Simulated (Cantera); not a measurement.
A perfectly stirred reactor is fed with 10.1 % C2H4, 18.9 % O2, 71.0 % N2, at 5.00 bar; it is adiabatic with a 673 K inlet, and is followed from long to short residence time, starting on the burning branch (τ in s: 0.057, 0.026, 0.011, 0.0052, 0.0023, 0.001, 0.00047, 0.00021, 9.5e-05, 4.3e-05, 1.9e-05, 8.7e-06).

Cantera simulation using GRI-Mech 3.0 (53 species, 325 reactions); the numbers are that mechanism's predictions, not measurements. GRI-Mech 3.0 was tuned for natural gas; its chemistry of ethylene as a main component is partial and can be far from experiment.

One state of this run: T (K) = 2403; x C2H4 = 1.63e-6; x O2 = 4.12e-5; x HCO = 2.82e-7; x CH4 = 1.31e-5; x H2O2 = 7.61e-9; x OH = 0.000765. x: mole fraction; the columns are a selection and need not sum to one.

Task: Which value of τ (s) does it belong to?
A. 0.0010
B. 0.026
C. 0.00021
D. 0.0023

Result: B, 0.026
